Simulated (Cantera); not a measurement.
What does this Cantera script print?

```python
import numpy as np
import cantera as ct

gas = ct.Solution("gri30.yaml")
gas.TPX = 575, 100000, {'CH3OH': 1, 'O2': 1.92, 'N2': 7.5}
flame = ct.FreeFlame(gas, width=0.04)
flame.set_refine_criteria(ratio=3, slope=0.08, curve=0.16)
flame.transport_model = "mixture-averaged"
flame.solve(loglevel=0, auto=True)
z, T = flame.grid, flame.T
thick = (T[-1] - T[0]) / np.gradient(T, z).max()
show = ['CH3OH', 'O2', 'H2O2', 'NO', 'C2H', 'CH2CO']
print(f"laminar burning velocity  {flame.velocity[0] * 100:.3f} cm/s")
print(f"burnt temperature         {T[-1]:.1f} K")
print(f"thermal thickness         {thick * 1e3:.4f} mm")
print(f"grid points               {len(z)}")
z0 = z[flame.heat_release_rate.argmax()]
print(f"{'z/mm':>9s}{'T/K':>9s}{'u/(m/s)':>9s}" + "".join(f"{s:>11s}" for s in show))
rows = []
for k in (-3, -2, -1.5, -1, -0.5, -0.25, 0, 0.25, 0.5, 1, 2, 4, 8):
    zz = z0 + k * thick
    rows.append([k * thick, np.interp(zz, z, T), np.interp(zz, z, flame.velocity),
                 *(np.interp(zz, z, flame.X[gas.species_index(s)]) for s in show)])
    print(f"{rows[-1][0] * 1e3:9.3f}{rows[-1][1]:9.1f}{rows[-1][2]:9.3f}" + "".join(f"{x:11.3e}" for x in rows[-1][3:]))
```

Result:

```
laminar burning velocity  80.887 cm/s
burnt temperature         2158.1 K
thermal thickness         0.3632 mm
grid points               136
     z/mm      T/K  u/(m/s)      CH3OH         O2       H2O2         NO        C2H      CH2CO
   -1.090    575.5    0.811  9.583e-02  1.840e-01  8.991e-07  5.440e-11  8.567e-32  3.901e-11
   -0.726    579.2    0.818  9.552e-02  1.833e-01  7.701e-06  4.801e-10  3.949e-29  5.432e-10
   -0.545    591.1    0.837  9.481e-02  1.818e-01  3.049e-05  2.034e-09  3.681e-27  3.221e-09
   -0.363    655.4    0.935  9.099e-02  1.756e-01  1.581e-04  1.373e-08  3.912e-24  3.003e-08
   -0.182    951.2    1.390  6.849e-02  1.490e-01  7.509e-04  1.538e-07  1.455e-17  2.852e-07
   -0.091   1271.8    1.898  3.821e-02  1.195e-01  1.085e-03  5.360e-07  7.773e-14  7.341e-07
    0.000   1633.2    2.488  4.839e-03  8.474e-02  1.065e-04  1.380e-06  2.558e-11  1.382e-06
    0.091   1758.8    2.680  2.609e-05  6.445e-02  6.678e-07  2.390e-06  3.315e-11  2.151e-07
    0.182   1811.4    2.746  4.824e-08  5.539e-02  5.383e-07  3.541e-06  2.173e-12  1.055e-08
    0.363   1886.4    2.839  6.724e-12  4.894e-02  4.192e-07  5.800e-06  3.944e-15  3.366e-11
    0.726   1973.6    2.953  2.623e-16  4.487e-02  2.874e-07  9.621e-06  5.230e-20  1.925e-15
    1.453   2054.7    3.060  3.103e-18  4.203e-02  1.908e-07  1.559e-05  2.761e-25  2.220e-20
    2.906   2113.6    3.136  5.589e-19  4.004e-02  1.343e-07  2.426e-05  4.329e-26  2.619e-21
```

Cantera simulation using GRI-Mech 3.0 (53 species, 325 reactions); the numbers are that mechanism's predictions, not measurements. GRI-Mech 3.0 was tuned for natural gas; its chemistry of methanol as a main component is partial and can be far from experiment. Burning velocities carry a grid error of a few per cent, more on coarse grids.
